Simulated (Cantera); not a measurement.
A perfectly stirred reactor is fed with C2H4 : O2 : N2 = 1 : 6.82 : 25.6 (molar parts), equivalence ratio 0.44, at 1.00 atm; it is adiabatic with a 450 K inlet, and is followed from long to short residence time, starting on the burning branch (τ in s: 0.2, 0.083, 0.035, 0.015, 0.0061, 0.0025, 0.0011, 0.00044, 0.00019, 7.8e-05, 3.3e-05, 1.4e-05, 5.7e-06).

Detailed kinetics in Cantera: GRI-Mech 3.0 (53 species, 325 reactions). GRI-Mech 3.0 was tuned for natural gas; its chemistry of ethylene as a main component is partial and can be far from experiment.

### Question
What does this change do: pressure from 1.00 atm to 5.92 atm?

### Answer
```
quantity                                                                        before                                 after
------------------------------------------------  ------------------------------------  ------------------------------------
blow-out, bracketed by the residence times tried  burning at 0.440 ms, out at 0.190 ms  burning at 0.440 ms, out at 0.190 ms
x(C2H4) at τ = 0.200 s                                                         5.73e-6                               4.27e-6
x(O2) at τ = 0.200 s                                                             0.114                                 0.114
x(H2O2) at τ = 0.200 s                                                         7.41e-8                               6.59e-8
x(H) at τ = 0.200 s                                                            5.78e-6                               2.18e-7
x(H2O) at τ = 0.200 s                                                           0.0595                                0.0597
x(C2H4) at τ = 1.10 ms                                                        0.000116                              0.000126
x(O2) at τ = 1.10 ms                                                             0.117                                 0.117
x(H2O2) at τ = 1.10 ms                                                         7.70e-7                               8.28e-7
x(H) at τ = 1.10 ms                                                           0.000562                               2.51e-5
x(H2O) at τ = 1.10 ms                                                           0.0573                                0.0589
```

### Question
What does this change do: C2H4 1 to 1.4 parts?

### Answer
```csv
quantity,before,after
"blow-out, bracketed by the residence times tried","burning at 0.440 ms, out at 0.190 ms","burning at 78.0 µs, out at 33.0 µs"
x(C2H4) at τ = 0.200 s,5.73e-6,1.92e-6
x(O2) at τ = 0.200 s,0.114,0.0771
x(H2O2) at τ = 0.200 s,7.41e-8,4.64e-8
x(H) at τ = 0.200 s,5.78e-6,2.59e-5
x(H2O) at τ = 0.200 s,0.0595,0.0818
x(C2H4) at τ = 1.10 ms,0.000116,4.98e-5
x(O2) at τ = 1.10 ms,0.117,0.0800
x(H2O2) at τ = 1.10 ms,7.70e-7,2.90e-7
x(H) at τ = 1.10 ms,0.000562,0.00180
x(H2O) at τ = 1.10 ms,0.0573,0.0764
```
